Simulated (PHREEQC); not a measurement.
Model water analysis in mg/kgw, 29 °C, pH 7.07, pe 11.4: Na 1490; K 610; Ca 2.17; Mg 103; Cl 3130; S(6) as SO4 111; Alkalinity as HCO3 6.01; Sr 26.8; Li 0.159; Ba 2.75; Br 12.6.

Valence states are taken as typed.

All values are PHREEQC results (ion-association model, wateq4f.dat), not measurements.

Precipitation was switched off in this run.

Problem. Predict the charge-balance error.

Solution. charge-balance error -0.7 %.

Problem. In which forms is S present?

Solution. SO4-2 75 %, MgSO4 12 %, NaSO4- 9.3 %, KSO4- 3.2 %, SrSO4 0.7 % of the S.

The solution is supersaturated, for example in Barite, so a real one may precipitate; this is no full list. Species that the database lacks are ignored.
